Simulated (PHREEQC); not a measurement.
Part of a PHREEQC output (ion-association model, phreeqc.dat) (species under 1e-09 mol/kgw left out):

```
Initial solution 1.

-----------------------------Solution composition------------------------------

	Elements           Molality       Moles

	Al                4.942e-06   4.942e-06
	Ca                1.131e-02   1.131e-02
	Cl                5.938e-03   5.938e-03
	F                 1.040e-05   1.040e-05
	K                 6.410e-05   6.410e-05
	Mg                2.614e-03   2.614e-03
	Na                1.090e-02   1.090e-02
	S(6)              1.639e-02   1.639e-02

----------------------------Description of solution----------------------------

                                       pH  =   3.730
                                       pe  =  11.400
    Specific Conductance (µS/cm,  14°C)  = 2470
                        Density (g/cm³)  =   1.00170
                               Volume (L)  =   1.00086
                        Activity of water  =   0.999
                 Ionic strength (mol/kgw)  =   5.182e-02
                       Mass of water (kg)  =   1.000e+00
                 Total alkalinity (eq/kg)  =  -3.190e-04
                       Temperature (°C)  =  14.00
                  Electrical balance (eq)  =   4.226e-04
 Percent error, 100*(Cat-|An|)/(Cat+|An|)  =   0.70
                               Iterations  =   9
                                  Total H  = 1.110128e+02
                                  Total O  = 5.557176e+01

----------------------------Distribution of species----------------------------

                                               Log       Log       Log    mole V
   Species          Molality    Activity  Molality  Activity     Gamma  cm³/mol

   H+              2.179e-04   1.862e-04    -3.662    -3.730    -0.068      0.00
   H2O             5.551e+01   9.993e-01     1.744    -0.000     0.000     18.03
Al            4.942e-06
   AlF+2           2.189e-06   1.035e-06    -5.660    -5.985    -0.325     (0)
   AlF2+           1.756e-06   1.456e-06    -5.755    -5.837    -0.081     (0)
   AlSO4+          6.768e-07   5.559e-07    -6.170    -6.255    -0.085     (0)
   Al+3            1.531e-07   3.717e-08    -6.815    -7.430    -0.615    -40.68
   Al(SO4)2-       1.113e-07   9.142e-08    -6.954    -7.039    -0.085     (0)
   AlF3            5.338e-08   5.402e-08    -7.273    -7.267     0.005     (0)
   AlOH+2          2.015e-09   9.523e-10    -8.696    -9.021    -0.325    -26.90
Ca            1.131e-02
   Ca+2            7.962e-03   3.777e-03    -2.099    -2.423    -0.324    -17.85
   CaSO4           3.340e-03   3.380e-03    -2.476    -2.471     0.005      7.01
   CaHSO4+         4.362e-06   3.586e-06    -5.360    -5.445    -0.085     (0)
Cl            5.938e-03
   Cl-             5.938e-03   4.839e-03    -2.226    -2.315    -0.089     17.79
F             1.040e-05
   F-              3.671e-06   2.981e-06    -5.435    -5.526    -0.090     -1.37
   AlF+2           2.189e-06   1.035e-06    -5.660    -5.985    -0.325     (0)
   AlF2+           1.756e-06   1.456e-06    -5.755    -5.837    -0.081     (0)
   HF              6.779e-07   6.861e-07    -6.169    -6.164     0.005     11.91
   MgF+            1.697e-07   1.394e-07    -6.770    -6.856    -0.085    -10.47
   AlF3            5.338e-08   5.402e-08    -7.273    -7.267     0.005     (0)
   NaF             1.488e-08   1.506e-08    -7.827    -7.822     0.005      6.78
K             6.410e-05
   K+              6.217e-05   5.057e-05    -4.206    -4.296    -0.090      8.74
   KSO4-           1.925e-06   1.597e-06    -5.715    -5.797    -0.081     33.90
Mg            2.614e-03
   Mg+2            1.791e-03   8.703e-04    -2.747    -3.060    -0.313    -20.93
   MgSO4           8.237e-04   8.336e-04    -3.084    -3.079     0.005      5.34
   MgF+            1.697e-07   1.394e-07    -6.770    -6.856    -0.085    -10.47
Na            1.090e-02
   Na+             1.063e-02   8.777e-03    -1.973    -2.057    -0.083     -1.88
   NaSO4-          2.706e-04   2.244e-04    -3.568    -3.649    -0.081     15.62
   NaF             1.488e-08   1.506e-08    -7.827    -7.822     0.005      6.78
S(6)          1.639e-02
   SO4-2           1.185e-02   5.484e-03    -1.926    -2.261    -0.335     13.35
   CaSO4           3.340e-03   3.380e-03    -2.476    -2.471     0.005      7.01
   MgSO4           8.237e-04   8.336e-04    -3.084    -3.079     0.005      5.34
   NaSO4-          2.706e-04   2.244e-04    -3.568    -3.649    -0.081     15.62
   HSO4-           9.608e-05   7.898e-05    -4.017    -4.102    -0.085     39.52
   CaHSO4+         4.362e-06   3.586e-06    -5.360    -5.445    -0.085     (0)
   KSO4-           1.925e-06   1.597e-06    -5.715    -5.797    -0.081     33.90
   AlSO4+          6.768e-07   5.559e-07    -6.170    -6.255    -0.085     (0)
   Al(SO4)2-       1.113e-07   9.142e-08    -6.954    -7.039    -0.085     (0)

------------------------------Saturation indices-------------------------------

  Phase               SI** log IAP   log K(287 K,   1 atm)

  Al(OH)3(a)       -7.78      3.76   11.54  Al(OH)3
  Alunite          -8.74     -8.73    0.01  KAl3(SO4)2(OH)6
  Fluorite         -2.73    -13.47  -10.74  CaF2
  Gibbsite         -4.99      3.76    8.75  Al(OH)3
  Gypsum           -0.10     -4.68   -4.59  CaSO4:2H2O
  H2(g)           -30.29    -33.36   -3.07  H2
  H2O(g)           -1.80     -0.00    1.80  H2O
  Halite           -5.93     -4.37    1.56  NaCl
  O2(g)           -26.54    -29.35   -2.80  O2
  Sylvite          -7.45     -6.61    0.84  KCl

**For a gas, SI = log10(fugacity). Fugacity = pressure * phi / 1 atm.
  For ideal gases, phi = 1.
```

Problem. What share of the Ca does its main species hold, and what mean charge does dissolved Ca carry?

Solution. Ca+2 holds 70 % of the Ca; over all its species the charge per Ca is 1.41.

Precipitation was switched off in this run. Complexes and solids missing from the database can't appear. Away from 25 °C the constants follow the database's enthalpies or fits; those with neither stay at their 25 °C values. Fluoro complexes past AlF4- and FeF3 are missing from the database. Rows of some solids may be left out of the saturation table. Solids whose constants lack an enthalpy keep their 25 °C log K in the table.
